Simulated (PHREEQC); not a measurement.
PHREEQC input (ion-association model, phreeqc.dat):

```
SOLUTION 1
  temp 20
  units mmol/kgw
  pH 7 charge
  Cl 1.42
  Pb 0.71
  N(5) 2.4
  K 2.4
END
```

Output (species under 1e-10 mol/kgw left out):

```
Initial solution 1.

-----------------------------Solution composition------------------------------

	Elements           Molality       Moles

	Cl                1.420e-03   1.420e-03
	K                 2.400e-03   2.400e-03
	N(5)              2.400e-03   2.400e-03
	Pb                7.100e-04   7.100e-04

----------------------------Description of solution----------------------------

                                       pH  =   5.500      Charge balance
                                       pe  =   4.000
    Specific Conductance (µS/cm,  20°C)  = 460
                        Density (g/cm³)  =   0.99854
                               Volume (L)  =   1.00191
                        Activity of water  =   1.000
                 Ionic strength (mol/kgw)  =   4.443e-03
                       Mass of water (kg)  =   1.000e+00
                 Total alkalinity (eq/kg)  =   6.225e-15
                       Temperature (°C)  =  20.00
                  Electrical balance (eq)  =   8.629e-14
 Percent error, 100*(Cat-|An|)/(Cat+|An|)  =   0.00
                               Iterations  =   6
                                  Total H  = 1.110124e+02
                                  Total O  = 5.551342e+01

----------------------------Distribution of species----------------------------

                                               Log       Log       Log    mole V
   Species          Molality    Activity  Molality  Activity     Gamma  cm³/mol

   H+              3.376e-06   3.164e-06    -5.472    -5.500    -0.028      0.00
   OH-             2.325e-09   2.164e-09    -8.634    -8.665    -0.031     -4.29
   H2O             5.551e+01   9.999e-01     1.744    -0.000     0.000     18.05
Cl            1.420e-03
   Cl-             1.395e-03   1.299e-03    -2.855    -2.886    -0.031     17.94
   PbCl+           2.446e-05   2.278e-05    -4.612    -4.642    -0.031      7.78
   PbCl2           5.151e-08   5.157e-08    -7.288    -7.288     0.000     34.54
K             2.400e-03
   K+              2.400e-03   2.233e-03    -2.620    -2.651    -0.031      8.87
N(5)          2.400e-03
   NO3-            2.382e-03   2.215e-03    -2.623    -2.655    -0.032     29.01
   PbNO3+          1.758e-05   1.637e-05    -4.755    -4.786    -0.031     (0)
Pb            7.100e-04
   Pb+2            6.645e-04   4.998e-04    -3.178    -3.301    -0.124    -15.38
   PbCl+           2.446e-05   2.278e-05    -4.612    -4.642    -0.031      7.78
   PbNO3+          1.758e-05   1.637e-05    -4.755    -4.786    -0.031     (0)
   PbOH+           3.307e-06   3.080e-06    -5.481    -5.511    -0.031     (0)
   Pb2OH+3         6.541e-08   3.446e-08    -7.184    -7.463    -0.278     (0)
   PbCl2           5.151e-08   5.157e-08    -7.288    -7.288     0.000     34.54
   Pb(OH)2         3.783e-10   3.787e-10    -9.422    -9.422     0.000     (0)

------------------------------Saturation indices-------------------------------

  Phase               SI** log IAP   log K(293 K,   1 atm)

  H2(g)           -19.04    -22.13   -3.09  H2
  H2O(g)           -1.63     -0.00    1.63  H2O
  O2(g)           -46.91    -49.77   -2.85  O2
  Pb(OH)2          -0.63      7.70    8.32  Pb(OH)2
  Sylvite          -6.41     -5.54    0.87  KCl

**For a gas, SI = log10(fugacity). Fugacity = pressure * phi / 1 atm.
  For ideal gases, phi = 1.
```

Precipitation was switched off in this run. Rows of some solids may be left out of the saturation table. The pe isn't typed and stays at its default of 4, so the indices of metals, sulfur and redox gases mean little.
